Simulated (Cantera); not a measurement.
Predominance diagram of Ti at 877 °C against the partial pressures of O2 and N2 (log10, bar). Cantera with NASA thermochemical tables; ideal gases at 1 bar, condensed phases pure. Candidates: Ti(α), TiN(s), TiO(s), TiO2(rutile), Ti2O3(s), Ti3O5(s), Ti4O7(s). Only these pure phases compete in this equilibrium. TiN, TiO: taken at fixed stoichiometry. Not in the tables: Magnéli phases beyond Ti4O7, Ti2N.

Q: Which phase is stable at these pairs, and which metal-bearing vapour leads over it? (-0.9, -1.5); (-38, -12); (-2.7, 0); (1, -4.5); (-36.1, -6); (1, -3); (-17.6, 0)

A: 
| log p(O2) | log p(N2) | phase | chief vapour | log p (bar) |
|---|---|---|---|---|
| -0.9 | -1.5 | TiO2(rutile) | TiO2 | -18.6 |
| -38 | -12 | TiN(s) | Ti | -18.3 |
| -2.7 | 0 | TiO2(rutile) | TiO2 | -18.6 |
| 1 | -4.5 | TiO2(rutile) | TiO2 | -18.6 |
| -36.1 | -6 | TiN(s) | Ti | -21.3 |
| 1 | -3 | TiO2(rutile) | TiO2 | -18.6 |
| -17.6 | 0 | TiO2(rutile) | TiO2 | -18.6 |
